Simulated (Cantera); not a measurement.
Standard-state values (1 bar) from the NASA 1993 polynomials, evaluated with Cantera. Values are per mole of reaction as written; species without (g) are pure solids or liquids, kept so even where they would boil at 1 bar.

2 Sr + O₂(g) = 2 SrO, with ΔH° = -1184.1 kJ and ΔS° = -204.0 J/K at 300 K.

### Question
How far is the shortcut ΔG° ≈ ΔH°(300 K) − T·ΔS°(300 K) from the full temperature-dependent value at 475, 525, 575, 625, 675 K?

### Answer
| T (K) | shortcut (kJ) | full (kJ) | difference (kJ) | difference in log10 K |
|---|---|---|---|---|
| 475 | -1087.2 | -1087.6 | 0.4 | -0.05 |
| 525 | -1077.0 | -1077.6 | 0.7 | -0.07 |
| 575 | -1066.7 | -1067.8 | 1.0 | -0.09 |
| 625 | -1056.5 | -1058.0 | 1.4 | -0.12 |
| 675 | -1046.3 | -1048.2 | 1.9 | -0.14 |
The shortcut ignores the heat-capacity change of the reaction.
